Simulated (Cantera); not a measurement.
A Cantera script and what it prints.

```python
import numpy as np
import cantera as ct

gas_names = """
    O2 S2
""".split()
cond_names = """
    Fe(a) FeO(s) FeS(c) FeSO4(s) FeS2(s) Fe2O3(s) Fe2S3O12(s) Fe3O4(s)
""".split()


# ... load() reads the species with a 1 bar reference pressure and builds the phases ...
species = {s.name: s for s in load("nasa_gas.yaml", gas_names) + load("nasa_condensed.yaml", cond_names)}
T = 925
g = {n: (s.thermo.h(T) - T * s.thermo.s(T)) / (ct.gas_constant * T * np.log(10)) for n, s in species.items()}
valid = cond_names  # the entries whose range holds T


def stable(la, lb):
    # potentials (over RT ln 10) of the two non-metals from log10 p(O2) and log10 p(S2) in bar
    mu = {}
    mu["O"] = (g["O2"] + la) / 2
    mu["S"] = (g["S2"] + lb) / 2
    cost = {}
    for n in valid:
        c = species[n].composition
        cost[n] = (g[n] - sum(c.get(e, 0) * m for e, m in mu.items())) / c["Fe"]
    return min(cost, key=cost.get)


results = []
for lb in [0, -1.6, -3.3, -4.9, -6.6, -8.2, -9.9, -11.5, -13.1, -14.8, -16.4, -18.1, -19.7, -21.4, -23]:
    row = [stable(la, lb) for la in [-13, -12.2, -11.4, -10.6, -9.8, -8.9, -8.1, -7.3, -6.5, -5.7, -4.9, -4.1, -3.2, -2.4, -1.6, -0.8, 0]]
    results.append(row)
    print(f"{lb:6.1f}  " + " ".join(f"{valid.index(n):x}" for n in row))
print("key: " + ", ".join(f"{i:x} {n}" for i, n in enumerate(valid)))
```

Result:

```
   0.0  3 3 3 3 6 6 6 6 6 6 6 6 6 6 6 6 6
  -1.6  3 3 3 3 6 6 6 6 6 6 6 6 6 6 6 6 6
  -3.3  7 3 3 3 3 6 6 6 6 6 6 6 6 6 6 6 6
  -4.9  7 5 3 3 3 6 6 6 6 6 6 6 6 6 6 6 6
  -6.6  7 5 5 3 3 3 6 6 6 6 6 6 6 6 6 6 6
  -8.2  7 5 5 3 3 3 6 6 6 6 6 6 6 6 6 6 6
  -9.9  7 5 5 5 3 3 3 6 6 6 6 6 6 6 6 6 6
 -11.5  7 5 5 5 5 3 3 6 6 6 6 6 6 6 6 6 6
 -13.1  7 5 5 5 5 5 3 3 6 6 6 6 6 6 6 6 6
 -14.8  7 5 5 5 5 5 3 3 6 6 6 6 6 6 6 6 6
 -16.4  7 5 5 5 5 5 5 3 3 6 6 6 6 6 6 6 6
 -18.1  7 5 5 5 5 5 5 5 3 6 6 6 6 6 6 6 6
 -19.7  7 5 5 5 5 5 5 5 5 3 6 6 6 6 6 6 6
 -21.4  7 5 5 5 5 5 5 5 5 5 6 6 6 6 6 6 6
 -23.0  7 5 5 5 5 5 5 5 5 5 5 6 6 6 6 6 6
key: 0 Fe(a), 1 FeO(s), 2 FeS(c), 3 FeSO4(s), 4 FeS2(s), 5 Fe2O3(s), 6 Fe2S3O12(s), 7 Fe3O4(s)
```

Standard-state values (1 bar) from the NASA 1993 polynomials, evaluated with Cantera. FeO, FeS: taken at fixed stoichiometry. Part of the grid cannot be reached: there another gas would pass 10 bar, or a non-metal would condense.
